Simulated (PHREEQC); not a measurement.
PHREEQC input (ion-association model, wateq4f.dat):

```
SOLUTION 1
  temp 5
  units mol/kgw
  pH 7 charge
  S(6) 0.2087
  Zn 0.2
  Na 0.0174
  Cl 0.0182
  Ni 0.0091
END
```

Output (species under 1e-12 mol/kgw left out):

```
Initial solution 1.

-----------------------------Solution composition------------------------------

	Elements           Molality       Moles

	Cl                1.820e-02   1.820e-02
	Na                1.740e-02   1.740e-02
	Ni                9.100e-03   9.100e-03
	S(6)              2.087e-01   2.087e-01
	Zn                2.000e-01   2.000e-01

----------------------------Description of solution----------------------------

                                       pH  =   5.601      Charge balance
                                       pe  =   4.000
                        Activity of water  =   0.995
                 Ionic strength (mol/kgw)  =   4.188e-01
                       Mass of water (kg)  =   1.000e+00
                 Total alkalinity (eq/kg)  =  -4.109e-16
                       Temperature (°C)  =   5.00
                  Electrical balance (eq)  =   1.212e-13
 Percent error, 100*(Cat-|An|)/(Cat+|An|)  =   0.00
                               Iterations  =   7
                                  Total H  = 1.110124e+02
                                  Total O  = 5.634102e+01

----------------------------Distribution of species----------------------------

                                               Log       Log       Log    mole V
   Species          Molality    Activity  Molality  Activity     Gamma  cm³/mol

   H+              3.235e-06   2.509e-06    -5.490    -5.601    -0.110      0.00
   OH-             1.122e-09   7.346e-10    -8.950    -9.134    -0.184     (0)
   H2O             5.551e+01   9.948e-01     1.744    -0.002     0.000     18.02
Cl            1.820e-02
   Cl-             1.765e-02   1.172e-02    -1.753    -1.931    -0.178     (0)
   ZnCl+           4.734e-04   3.174e-04    -3.325    -3.498    -0.174     (0)
   NiCl+           6.504e-05   4.798e-05    -4.187    -4.319    -0.132     (0)
   ZnOHCl          3.619e-06   3.985e-06    -5.441    -5.400     0.042     (0)
   ZnCl2           3.245e-06   3.573e-06    -5.489    -5.447     0.042     (0)
   NiCl2           1.854e-06   2.041e-06    -5.732    -5.690     0.042     (0)
   ZnCl3-          6.161e-08   4.131e-08    -7.210    -7.384    -0.174     (0)
   ZnCl4-2         8.596e-10   2.047e-10    -9.066    -9.689    -0.623     (0)
Na            1.740e-02
   Na+             1.633e-02   1.177e-02    -1.787    -1.929    -0.142     (0)
   NaSO4-          1.066e-03   7.549e-04    -2.972    -3.122    -0.150     (0)
Ni            9.100e-03
   Ni+2            5.503e-03   1.630e-03    -2.259    -2.788    -0.528     (0)
   NiSO4           3.518e-03   3.874e-03    -2.454    -2.412     0.042     (0)
   NiCl+           6.504e-05   4.798e-05    -4.187    -4.319    -0.132     (0)
   Ni(SO4)2-2      1.238e-05   3.667e-06    -4.907    -5.436    -0.528     (0)
   NiCl2           1.854e-06   2.041e-06    -5.732    -5.690     0.042     (0)
   NiOH+           2.679e-08   1.977e-08    -7.572    -7.704    -0.132     (0)
   Ni(OH)2         2.327e-11   2.563e-11   -10.633   -10.591     0.042     (0)
S(6)          2.087e-01
   ZnSO4           6.853e-02   7.546e-02    -1.164    -1.122     0.042     (0)
   SO4-2           6.397e-02   1.466e-02    -1.194    -1.834    -0.640     (0)
   Zn(SO4)2-2      3.579e-02   1.060e-02    -1.446    -1.975    -0.528     (0)
   NiSO4           3.518e-03   3.874e-03    -2.454    -2.412     0.042     (0)
   NaSO4-          1.066e-03   7.549e-04    -2.972    -3.122    -0.150     (0)
   Ni(SO4)2-2      1.238e-05   3.667e-06    -4.907    -5.436    -0.528     (0)
   HSO4-           3.507e-06   2.403e-06    -5.455    -5.619    -0.164     (0)
Zn            2.000e-01
   Zn+2            9.519e-02   2.591e-02    -1.021    -1.587    -0.565     (0)
   ZnSO4           6.853e-02   7.546e-02    -1.164    -1.122     0.042     (0)
   Zn(SO4)2-2      3.579e-02   1.060e-02    -1.446    -1.975    -0.528     (0)
   ZnCl+           4.734e-04   3.174e-04    -3.325    -3.498    -0.174     (0)
   ZnOHCl          3.619e-06   3.985e-06    -5.441    -5.400     0.042     (0)
   ZnCl2           3.245e-06   3.573e-06    -5.489    -5.447     0.042     (0)
   ZnOH+           3.003e-06   2.215e-06    -5.523    -5.655    -0.132     (0)
   ZnCl3-          6.161e-08   4.131e-08    -7.210    -7.384    -0.174     (0)
   Zn(OH)2         4.656e-08   5.127e-08    -7.332    -7.290     0.042     (0)
   ZnCl4-2         8.596e-10   2.047e-10    -9.066    -9.689    -0.623     (0)

------------------------------Saturation indices-------------------------------

  Phase               SI** log IAP   log K(278 K,   1 atm)

  Bianchite        -1.68     -3.43   -1.76  ZnSO4:6H2O
  Bunsenite        -5.30      8.41   13.71  NiO
  Goslarite        -1.30     -3.44   -2.13  ZnSO4:7H2O
  H2(g)           -19.20    -22.26   -3.06  H2
  H2O(g)           -2.07     -0.00    2.06  H2O
  Halite           -5.39     -3.86    1.53  NaCl
  Mirabilite       -3.60     -5.71   -2.11  Na2SO4:10H2O
  Morenosite       -2.12     -4.64   -2.51  NiSO4:7H2O
  Ni(OH)2          -0.79      8.41    9.20  Ni(OH)2
  Ni4(OH)6SO4     -11.40     20.60   32.00  Ni4(OH)6SO4
  O2(g)           -52.07    -54.79   -2.71  O2
  Retgersite       -2.54     -4.64   -2.10  NiSO4:6H2O
  Thenardite       -5.54     -5.69   -0.15  Na2SO4
  Zincite(c)       -2.68      9.61   12.29  ZnO
  Zincosite        -7.44     -3.42    4.02  ZnSO4
  Zn(OH)2-a        -2.84      9.61   12.45  Zn(OH)2
  Zn(OH)2-b        -2.14      9.61   11.75  Zn(OH)2
  Zn(OH)2-c        -2.59      9.61   12.20  Zn(OH)2
  Zn(OH)2-e        -1.89      9.61   11.50  Zn(OH)2
  Zn(OH)2-g        -2.10      9.61   11.71  Zn(OH)2
  Zn2(OH)2SO4      -1.31      6.19    7.50  Zn2(OH)2SO4
  Zn2(OH)3Cl       -3.51     11.69   15.20  Zn2(OH)3Cl
  Zn3O(SO4)2      -19.52      2.77   22.29  ZnO:2ZnSO4
  Zn4(OH)6SO4      -2.99     25.41   28.40  Zn4(OH)6SO4
  Zn5(OH)8Cl2      -5.51     32.99   38.50  Zn5(OH)8Cl2
  ZnCl2           -13.40     -5.45    7.95  ZnCl2
  ZnMetal         -37.28     -9.59   27.70  Zn
  ZnO(a)           -1.70      9.61   11.31  ZnO
  ZnSO4:H2O        -3.41     -3.42   -0.01  ZnSO4:H2O

**For a gas, SI = log10(fugacity). Fugacity = pressure * phi / 1 atm.
  For ideal gases, phi = 1.
```

No solid was allowed to form. In wateq4f.dat the enthalpy of Ni(OH)2 has the wrong sign, so its saturation index can't be trusted away from 25 °C. At this temperature some constants are extrapolated from 25 °C, and those without enthalpy data are left unchanged. Rows of some solids may be left out of the saturation table. The pe isn't typed and stays at its default of 4, so the indices of metals, sulfur and redox gases mean little. Solids whose constants lack an enthalpy keep their 25 °C log K in the table.
